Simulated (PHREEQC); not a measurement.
Solution (30 °C): 0.00011 mol PbCl2, 3.2e-05 mol KBr and 0.00027 mol Cu(NO3)2 per kg of water. It is in equilibrium with CO2 at log p = 0 (atm). Otherwise closed; pH follows from the charge balance.

All values are PHREEQC results (ion-association model, phreeqc.dat), not measurements.

**Question.** Give the saturation index SI = log(IAP/K) of Pb(OH)2 (Pb(OH)2), Cerussite (PbCO3), before anything precipitates. Which could form?

**Answer.** Pb(OH)2 -4.27; Cerussite -1.36. All of them are undersaturated. (pH 3.89.)
